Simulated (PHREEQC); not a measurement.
PHREEQC input (ion-association model, wateq4f.dat):

```
SOLUTION 1
  temp 25
  units mol/kgw
  pH 7 charge
  F 0.0072
  K 0.0039
  Si 5e-05
  S(6) 0.22
END
```

Output:

```
Initial solution 1.

-----------------------------Solution composition------------------------------

	Elements           Molality       Moles

	F                 7.200e-03   7.200e-03
	K                 3.900e-03   3.900e-03
	S(6)              2.200e-01   2.200e-01
	Si                5.000e-05   5.000e-05

----------------------------Description of solution----------------------------

                                       pH  =   0.717      Charge balance
                                       pe  =   4.000
                        Activity of water  =   0.992
                 Ionic strength (mol/kgw)  =   2.762e-01
                       Mass of water (kg)  =   1.000e+00
                 Total alkalinity (eq/kg)  =  -4.433e-01
                       Temperature (°C)  =  25.00
                  Electrical balance (eq)  =   5.864e-17
 Percent error, 100*(Cat-|An|)/(Cat+|An|)  =   0.00
                               Iterations  =  18
                                  Total H  = 1.114557e+02
                                  Total O  = 5.638628e+01

----------------------------Distribution of species----------------------------

                                               Log       Log       Log    mole V
   Species          Molality    Activity  Molality  Activity     Gamma  cm³/mol

   H+              2.444e-01   1.919e-01    -0.612    -0.717    -0.105      0.00
   OH-             7.601e-14   5.174e-14   -13.119   -13.286    -0.167     (0)
   H2O             5.551e+01   9.919e-01     1.744    -0.004     0.000     18.07
F             7.200e-03
   HF              6.711e-03   7.152e-03    -2.173    -2.146     0.028     (0)
   H2F2            1.251e-04   1.333e-04    -3.903    -3.875     0.028     (0)
   F-              3.650e-05   2.485e-05    -4.438    -4.605    -0.167     (0)
   SiF6-2          3.334e-05   8.862e-06    -4.477    -5.052    -0.575     (0)
   HF2-            1.002e-06   6.818e-07    -5.999    -6.166    -0.167     (0)
H(0)          4.895e-13
   H2              2.447e-13   2.608e-13   -12.611   -12.584     0.028     (0)
K             3.900e-03
   K+              3.720e-03   2.557e-03    -2.429    -2.592    -0.163     (0)
   KSO4-           1.795e-04   1.305e-04    -3.746    -3.885    -0.139     (0)
O(0)          0.000e+00
   O2              0.000e+00   0.000e+00   -67.247   -67.220     0.028     (0)
S(6)          2.200e-01
   HSO4-           1.918e-01   1.355e-01    -0.717    -0.868    -0.151     (0)
   SO4-2           2.803e-02   7.262e-03    -1.552    -2.139    -0.586     (0)
   KSO4-           1.795e-04   1.305e-04    -3.746    -3.885    -0.139     (0)
Si            5.000e-05
   SiF6-2          3.334e-05   8.862e-06    -4.477    -5.052    -0.575     (0)
   H4SiO4          1.666e-05   1.775e-05    -4.778    -4.751     0.028     (0)
   H3SiO4-         1.965e-14   1.364e-14   -13.707   -13.865    -0.159     (0)
   H2SiO4-2        1.734e-26   4.834e-27   -25.761   -26.316    -0.555     (0)

------------------------------Saturation indices-------------------------------

  Phase               SI** log IAP   log K(298 K,   1 atm)

  Chalcedony       -1.19     -4.74   -3.55  SiO2
  Cristobalite     -1.16     -4.74   -3.59  SiO2
  H2(g)            -9.43    -12.58   -3.15  H2
  H2O(g)           -1.51     -0.00    1.51  H2O
  O2(g)           -64.33    -67.22   -2.89  O2
  Quartz           -0.76     -4.74   -3.98  SiO2
  Silicagel        -1.73     -4.74   -3.02  SiO2
  SiO2(a)          -2.03     -4.74   -2.71  SiO2

**For a gas, SI = log10(fugacity). Fugacity = pressure * phi / 1 atm.
  For ideal gases, phi = 1.
```

This is a speciation only: nothing precipitates in the calculation. Complexes and solids missing from the database can't appear. SiF6-2 is the database's only silicon fluoride. Rows of some solids may be left out of the saturation table. The pe isn't typed and stays at its default of 4, so the indices of metals, sulfur and redox gases mean little.
